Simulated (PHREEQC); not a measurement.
Part of a PHREEQC output (ion-association model, phreeqc.dat) (species under 1e-09 mol/kgw left out):

```
Initial solution 1.

-----------------------------Solution composition------------------------------

	Elements           Molality       Moles

	K                 2.600e-03   2.600e-03
	Na                1.900e-03   1.900e-03
	P                 3.200e-03   3.200e-03

----------------------------Description of solution----------------------------

                                       pH  =   6.852      Charge balance
                                       pe  =   4.000
    Specific Conductance (µS/cm,  60°C)  = 850
                        Density (g/cm³)  =   0.98355
                               Volume (L)  =   1.01719
                        Activity of water  =   1.000
                 Ionic strength (mol/kgw)  =   5.784e-03
                       Mass of water (kg)  =   1.000e+00
                 Total alkalinity (eq/kg)  =   1.300e-03
                       Temperature (°C)  =  60.00
                  Electrical balance (eq)  =   1.095e-17
 Percent error, 100*(Cat-|An|)/(Cat+|An|)  =   0.00
                               Iterations  =   9
                                  Total H  = 1.110175e+02
                                  Total O  = 5.551902e+01

----------------------------Distribution of species----------------------------

                                               Log       Log       Log    mole V
   Species          Molality    Activity  Molality  Activity     Gamma  cm³/mol

   OH-             7.497e-07   6.867e-07    -6.125    -6.163    -0.038     -3.89
   H+              1.519e-07   1.406e-07    -6.818    -6.852    -0.034      0.00
   H2O             5.551e+01   9.999e-01     1.744    -0.000     0.000     18.32
K             2.600e-03
   K+              2.595e-03   2.378e-03    -2.586    -2.624    -0.038      9.78
   KHPO4-          4.639e-06   4.265e-06    -5.334    -5.370    -0.037     36.25
Na            1.900e-03
   Na+             1.897e-03   1.741e-03    -2.722    -2.759    -0.037     -0.22
   NaHPO4-         3.397e-06   3.123e-06    -5.469    -5.505    -0.037     33.11
P             3.200e-03
   H2PO4-          1.901e-03   1.747e-03    -2.721    -2.758    -0.037     32.24
   HPO4-2          1.291e-03   9.199e-04    -2.889    -3.036    -0.147      4.91
   KHPO4-          4.639e-06   4.265e-06    -5.334    -5.370    -0.037     36.25
   NaHPO4-         3.397e-06   3.123e-06    -5.469    -5.505    -0.037     33.11
   H3PO4           5.246e-08   5.253e-08    -7.280    -7.280     0.001     48.67
   PO4-3           1.205e-08   5.517e-09    -7.919    -8.258    -0.339    -26.95

------------------------------Saturation indices-------------------------------

  Phase               SI** log IAP   log K(333 K,   1 atm)

  H2(g)           -21.85    -24.99   -3.14  H2
  H2O(g)           -0.71     -0.00    0.71  H2O
  O2(g)           -29.23    -32.29   -3.06  O2

**For a gas, SI = log10(fugacity). Fugacity = pressure * phi / 1 atm.
  For ideal gases, phi = 1.
```

### Question
What share of the P does its main species hold, and what mean charge does dissolved P carry?

### Answer
H2PO4- holds 59 % of the P; over all its species the charge per P is -1.40.

No solid was allowed to form. Away from 25 °C the constants follow the database's enthalpies or fits; those with neither stay at their 25 °C values. Rows of some solids may be left out of the saturation table. The pe isn't typed and stays at its default of 4, so the indices of metals, sulfur and redox gases mean little. Solids whose constants lack an enthalpy keep their 25 °C log K in the table.
